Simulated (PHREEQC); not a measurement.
Model water analysis in mmol/kgw, 25 °C, pH 2.97, pe 9.3:

| constituent | mmol/kgw |
|---|---|
| Na | 1.14 |
| K | 0.384 |
| Ca | 6.76 |
| Mg | 1.05 |
| Cl | 4.51 |
| S(6) | 7.17 |
| Ba | 0.00529 |

Cl is adjusted to close the charge balance.
Valence states are taken as typed.

Computed with PHREEQC (ion-association model, phreeqc.dat).

Each row changes one thing in this solution. This is a speciation only: nothing precipitates in the calculation.

```
case                                             ionic strength (mol/kgw)  Ca+2 (mol/kgw)  SO4-2 (mol/kgw)  CaSO4 (mol/kgw)  Mg+2 (mol/kgw)  HSO4- (mol/kgw)  SI of Gypsum (CaSO4:2H2O)  SI of Halite (NaCl)
-----------------------------------------------  ------------------------  --------------  ---------------  ---------------  --------------  ---------------  -------------------------  -------------------
as made                                                            0.0260         0.00530          0.00507          0.00145        0.000770         0.000338                      -0.51                -7.01
all concentrations times 4 at the same typed pH                    0.0868          0.0182           0.0172          0.00867         0.00255         0.000885                      +0.28                -6.01
S(6) from 7.17 to 3.58 mmol/kgw                                    0.0258         0.00596          0.00245         0.000789        0.000892         0.000163                      -0.77                -6.59
```

Some of these states are supersaturated (in Barite, Gypsum, for instance).
